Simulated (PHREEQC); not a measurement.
Solution A (12 mmol/kgw H2SO4, 8 mmol/kgw ZnSO4 and 0.036 mmol/kgw Fe2(SO4)3) is mixed with solution B (0.0036 mol/kgw CuCl2, 0.052 mol/kgw HCl and 0.00053 mol/kgw H3BO3) at 20 °C; shares are by mass of water, 1 kg in all. Oxygen alone is held at its pressure in air (log pO2 = -0.68). No CO2 enters from the air. Solids allowed: Goethite, Zn(OH)2(e). Others were left out.

The numbers come from PHREEQC with the ion-association model, phreeqc.dat.

```csv
share of solution B,pH,Goethite (mol),Cu+2 (mol/kgw)
0,1.84,3.95e-5,0
0.1,1.77,2.06e-5,0.000257
0.2,1.71,1.03e-7,0.000538
0.4,1.60,0,0.00116
0.5,1.55,0,0.00150
0.6,1.51,0,0.00186
0.8,1.43,0,0.00261
0.9,1.39,0,0.00301
1,1.36,0,0.00340
```

Goethite from the start (pH 1.84), last present at share of solution B = 0.2.
